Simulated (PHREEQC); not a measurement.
Part of a PHREEQC output (ion-association model, phreeqc.dat) (species under 1e-09 mol/kgw left out):

```
Initial solution 1.

-----------------------------Solution composition------------------------------

	Elements           Molality       Moles

	B                 1.880e-03   1.880e-03
	Li                4.300e-03   4.300e-03
	Mg                1.200e-04   1.200e-04
	N(5)              4.540e-03   4.540e-03
	Na                9.400e-04   9.400e-04

----------------------------Description of solution----------------------------

                                       pH  =   8.877      Charge balance
                                       pe  =   4.000
    Specific Conductance (µS/cm,  60°C)  = 1016
                        Density (g/cm³)  =   0.98347
                               Volume (L)  =   1.01727
                        Activity of water  =   1.000
                 Ionic strength (mol/kgw)  =   5.592e-03
                       Mass of water (kg)  =   1.000e+00
                 Total alkalinity (eq/kg)  =   9.400e-04
                       Temperature (°C)  =  60.00
                  Electrical balance (eq)  =  -5.810e-13
 Percent error, 100*(Cat-|An|)/(Cat+|An|)  =  -0.00
                               Iterations  =   7
                                  Total H  = 1.110173e+02
                                  Total O  = 5.552556e+01

----------------------------Distribution of species----------------------------

                                               Log       Log       Log    mole V
   Species          Molality    Activity  Molality  Activity     Gamma  cm³/mol

   OH-             7.925e-05   7.269e-05    -4.101    -4.139    -0.038     -3.89
   H+              1.434e-09   1.328e-09    -8.843    -8.877    -0.033      0.00
   H2O             5.551e+01   9.998e-01     1.744    -0.000     0.000     18.32
B             1.880e-03
   H3BO3           1.023e-03   1.025e-03    -2.990    -2.989     0.001     41.07
   H2BO3-          8.566e-04   7.865e-04    -3.067    -3.104    -0.037     (0)
Li            4.300e-03
   Li+             4.300e-03   3.963e-03    -2.367    -2.402    -0.035     -2.15
Mg            1.200e-04
   Mg+2            1.158e-04   8.343e-05    -3.936    -4.079    -0.142    -23.00
   MgOH+           4.184e-06   3.859e-06    -5.378    -5.414    -0.035     (0)
N(5)          4.540e-03
   NO3-            4.540e-03   4.160e-03    -2.343    -2.381    -0.038     31.63
Na            9.400e-04
   Na+             9.400e-04   8.641e-04    -3.027    -3.063    -0.037     -0.22

------------------------------Saturation indices-------------------------------

  Phase               SI** log IAP   log K(333 K,   1 atm)

  H2(g)           -25.90    -29.04   -3.14  H2
  H2O(g)           -0.71     -0.00    0.71  H2O
  O2(g)           -21.13    -24.19   -3.06  O2

**For a gas, SI = log10(fugacity). Fugacity = pressure * phi / 1 atm.
  For ideal gases, phi = 1.
```

**Question.** What share of the Mg does its main species hold, and what mean charge does dissolved Mg carry?

**Answer.** Mg+2 holds 97 % of the Mg; over all its species the charge per Mg is 1.97.

No solid was allowed to form. Away from 25 °C the constants follow the database's enthalpies or fits; those with neither stay at their 25 °C values. Rows of some solids may be left out of the saturation table. The pe isn't typed and stays at its default of 4, so the indices of metals, sulfur and redox gases mean little. The printed conductance leaves out ions that have no diffusion coefficient in the database. Solids whose constants lack an enthalpy keep their 25 °C log K in the table.
